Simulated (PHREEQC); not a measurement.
0.56 g of hydrous ferric oxide (600 m²/g; 0.2 weak and 0.005 strong sites per Fe, Dzombak-Morel constants, diffuse double layer) in 1 kg of water with 0.005 mol/kgw of an inert sodium salt and 0.0015 mol MgCl2 and 0.00019 mol MnCl2, at 25 °C; the pH is set by adding NaOH or the inert anion's acid. No oxygen is let in. The system is closed to CO2. Nothing may precipitate in this run.

Base run: PHREEQC, ion-association model, wateq4f.dat. Each further column changes one thing. The table gives Mn sorbed (%).

```
pH    base  no electrostatic term (-no_edl)  background salt from 0.005 to 0.0005 mol/kgw  oxide from 0.56 to 2.8 g/kgw  0.00037 mol/kgw PbCl2 added
----  ----  -------------------------------  --------------------------------------------  ----------------------------  ---------------------------
4      0.0                              0.0                                           0.0                           0.0                          0.0
5      0.1                              0.4                                           0.1                           0.7                          0.0
5.5    1.0                              3.4                                           1.0                           5.0                          0.0
6.5   14.5                             24.3                                          14.6                          56.9                          0.5
7     27.0                             53.2                                          27.3                          83.4                          [?]
8     73.9                              [?]                                           [?]                          99.1                         37.2
9     86.4                             95.8                                          86.3                         100.0                         59.5
9.5   87.2                             96.2                                           [?]                         100.0                         61.5
10.5  84.0                             94.9                                          83.6                         100.0                         65.4
11    78.1                             92.1                                          77.5                         100.0                         68.8
12    55.1                             70.3                                          54.9                         100.0                         54.7
```

Q: Complete the blanks.

A: 
- 7, 0.00037 mol/kgw PbCl2 added: 3.1
- 8, no electrostatic term (-no_edl): 91.1
- 8, background salt from 0.005 to 0.0005 mol/kgw: 74.2
- 9.5, background salt from 0.005 to 0.0005 mol/kgw: 87.1

In at least one series the solution becomes supersaturated in solids that the run did not let form, among them Brucite, Pyrochroite.
